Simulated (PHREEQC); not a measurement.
Acid rinse or clean: speciation

Consider water at 25 °C with 0.012 mol HBr and 0.00097 mol FeCl3 per kg of water. Closed to the air; pH follows from the charge balance.

The numbers come from PHREEQC with the ion-association model, phreeqc.dat.

### Question
Give the saturation index SI = log(IAP/K) of Goethite (FeOOH), Hematite (Fe2O3), Fe(OH)3(a) (Fe(OH)3), before anything precipitates. Which could form?

### Answer
Goethite +3.28; Hematite +8.56; Fe(OH)3(a) -2.61. Supersaturated: Goethite, Hematite. (pH 1.96.)
